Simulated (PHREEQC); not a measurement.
PHREEQC input (ion-association model, phreeqc.dat):

```
SOLUTION 1
  temp 25
  units mol/kgw
  pH 7 charge
  Cl 0.58
  Cu(2) 0.29
  B 0.0083
  F 0.0332
  S(6) 0.0405
  Na 0.081
END
```

Output (species under 1e-10 mol/kgw left out):

```
Initial solution 1.

-----------------------------Solution composition------------------------------

	Elements           Molality       Moles

	B                 8.300e-03   8.300e-03
	Cl                5.800e-01   5.800e-01
	Cu(2)             2.900e-01   2.900e-01
	F                 3.320e-02   3.320e-02
	Na                8.100e-02   8.100e-02
	S(6)              4.050e-02   4.050e-02

----------------------------Description of solution----------------------------

                                       pH  =   2.285      Charge balance
                                       pe  =   4.000
    Specific Conductance (µS/cm,  25°C)  = 41020
                        Density (g/cm³)  =   1.03677
                               Volume (L)  =   1.00847
                        Activity of water  =   0.984
                 Ionic strength (mol/kgw)  =   7.693e-01
                       Mass of water (kg)  =   1.000e+00
                 Total alkalinity (eq/kg)  =  -3.320e-02
                       Temperature (°C)  =  25.00
                  Electrical balance (eq)  =   2.150e-13
 Percent error, 100*(Cat-|An|)/(Cat+|An|)  =   0.00
                               Iterations  =   8
                                  Total H  = 1.110294e+02
                                  Total O  = 5.567257e+01

----------------------------Distribution of species----------------------------

                                               Log       Log       Log    mole V
   Species          Molality    Activity  Molality  Activity     Gamma  cm³/mol

   H+              6.914e-03   5.191e-03    -2.160    -2.285    -0.125      0.00
   H2O             5.551e+01   9.844e-01     1.744    -0.007     0.000     18.07
B             8.300e-03
   BF4-            6.461e-03   4.894e-03    -2.190    -2.310    -0.121     (0)
   H3BO3           1.184e-03   1.413e-03    -2.927    -2.850     0.077     39.23
   BF3OH-          5.069e-04   3.840e-04    -3.295    -3.416    -0.121     (0)
   BF2(OH)2-       1.478e-04   1.119e-04    -3.830    -3.951    -0.121     (0)
   BF(OH)3-        4.407e-07   3.339e-07    -6.356    -6.476    -0.121     (0)
   H2BO3-          2.068e-10   1.567e-10    -9.684    -9.805    -0.121     (0)
Cl            5.800e-01
   Cl-             5.080e-01   3.164e-01    -0.294    -0.500    -0.206     18.84
   CuCl+           6.119e-02   3.792e-02    -1.213    -1.421    -0.208      2.03
   CuCl2           5.397e-03   6.443e-03    -2.268    -2.191     0.077     31.02
   CuCl3-          1.167e-05   7.234e-06    -4.933    -5.141    -0.208     (0)
   CuCl4-2         6.206e-08   1.147e-08    -7.207    -7.940    -0.733     (0)
Cu(2)         2.900e-01
   Cu+2            2.015e-01   4.452e-02    -0.696    -1.351    -0.656    -25.25
   CuCl+           6.119e-02   3.792e-02    -1.213    -1.421    -0.208      2.03
   CuSO4           2.124e-02   2.536e-02    -1.673    -1.596     0.077     13.09
   CuCl2           5.397e-03   6.443e-03    -2.268    -2.191     0.077     31.02
   CuF+            6.346e-04   4.807e-04    -3.197    -3.318    -0.121     (0)
   CuCl3-          1.167e-05   7.234e-06    -4.933    -5.141    -0.208     (0)
   CuOH+           1.363e-07   8.444e-08    -6.866    -7.073    -0.208     (0)
   CuCl4-2         6.206e-08   1.147e-08    -7.207    -7.940    -0.733     (0)
   Cu2(OH)2+2      9.474e-09   3.120e-09    -8.023    -8.506    -0.482     (0)
F             3.320e-02
   BF4-            6.461e-03   4.894e-03    -2.190    -2.310    -0.121     (0)
   HF              3.869e-03   4.619e-03    -2.412    -2.335     0.077     12.50
   F-              9.910e-04   5.934e-04    -3.004    -3.227    -0.223     -0.52
   CuF+            6.346e-04   4.807e-04    -3.197    -3.318    -0.121     (0)
   BF3OH-          5.069e-04   3.840e-04    -3.295    -3.416    -0.121     (0)
   BF2(OH)2-       1.478e-04   1.119e-04    -3.830    -3.951    -0.121     (0)
   NaF             1.643e-05   1.962e-05    -4.784    -4.707     0.077      7.26
   HF2-            1.388e-05   1.052e-05    -4.858    -4.978    -0.121     22.86
   BF(OH)3-        4.407e-07   3.339e-07    -6.356    -6.476    -0.121     (0)
Na            8.100e-02
   Na+             7.978e-02   5.746e-02    -1.098    -1.241    -0.143     -0.44
   NaSO4-          1.202e-03   8.033e-04    -2.920    -3.095    -0.175     21.76
   NaF             1.643e-05   1.962e-05    -4.784    -4.707     0.077      7.26
S(6)          4.050e-02
   CuSO4           2.124e-02   2.536e-02    -1.673    -1.596     0.077     13.09
   SO4-2           1.620e-02   2.790e-03    -1.791    -2.554    -0.764     17.70
   HSO4-           1.858e-03   1.408e-03    -2.731    -2.851    -0.121     41.01
   NaSO4-          1.202e-03   8.033e-04    -2.920    -3.095    -0.175     21.76

------------------------------Saturation indices-------------------------------

  Phase               SI** log IAP   log K(298 K,   1 atm)

  H2(g)           -12.62    -15.72   -3.10  H2
  H2O(g)           -1.51     -0.01    1.50  H2O
  Halite           -3.31     -1.74    1.57  NaCl
  O2(g)           -58.06    -60.95   -2.89  O2

**For a gas, SI = log10(fugacity). Fugacity = pressure * phi / 1 atm.
  For ideal gases, phi = 1.
```

No solid was allowed to form. Ionic strength above about 0.7 mol/kgw puts this run outside the model's range. Real BF4- forms and hydrolyses slowly; the run takes it at equilibrium. Rows of some solids may be left out of the saturation table. The pe isn't typed and stays at its default of 4, so the indices of metals, sulfur and redox gases mean little. The printed conductance leaves out ions that have no diffusion coefficient in the database.
